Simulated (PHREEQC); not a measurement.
PHREEQC input (ion-association model, wateq4f.dat):

```
SOLUTION 1
  temp 25
  units mmol/kgw
  pH 7 charge
  Br 2.1
  N(-3) 2.1
END
```

Output (species under 1e-08 mol/kgw left out):

```
Initial solution 1.

-----------------------------Solution composition------------------------------

	Elements           Molality       Moles

	Br                2.100e-03   2.100e-03
	N(-3)             2.100e-03   2.100e-03

----------------------------Description of solution----------------------------

                                       pH  =   5.980      Charge balance
                                       pe  =   4.000
                        Activity of water  =   1.000
                 Ionic strength (mol/kgw)  =   2.100e-03
                       Mass of water (kg)  =   1.000e+00
                 Total alkalinity (eq/kg)  =   1.164e-17
                       Temperature (°C)  =  25.00
                  Electrical balance (eq)  =   7.182e-16
 Percent error, 100*(Cat-|An|)/(Cat+|An|)  =   0.00
                               Iterations  =   5
                                  Total H  = 1.110208e+02
                                  Total O  = 5.550622e+01

----------------------------Distribution of species----------------------------

                                               Log       Log       Log    mole V
   Species          Molality    Activity  Molality  Activity     Gamma  cm³/mol

   H+              1.097e-06   1.046e-06    -5.960    -5.980    -0.021      0.00
   OH-             1.007e-08   9.569e-09    -7.997    -8.019    -0.022     (0)
   H2O             5.551e+01   9.999e-01     1.744    -0.000     0.000     18.07
Br            2.100e-03
   Br-             2.100e-03   1.996e-03    -2.678    -2.700    -0.022     (0)
N(-3)         2.100e-03
   NH4+            2.099e-03   1.995e-03    -2.678    -2.700    -0.022     (0)
   NH3             1.087e-06   1.087e-06    -5.964    -5.964     0.000     (0)

------------------------------Saturation indices-------------------------------

  Phase               SI** log IAP   log K(298 K,   1 atm)

  H2(g)           -19.96    -23.11   -3.15  H2
  H2O(g)           -1.51     -0.00    1.51  H2O
  NH3(g)           -7.73     -5.96    1.77  NH3
  O2(g)           -43.27    -46.16   -2.89  O2

**For a gas, SI = log10(fugacity). Fugacity = pressure * phi / 1 atm.
  For ideal gases, phi = 1.
```

Precipitation was switched off in this run. Rows of some solids may be left out of the saturation table. The pe isn't typed and stays at its default of 4, so the indices of metals, sulfur and redox gases mean little.
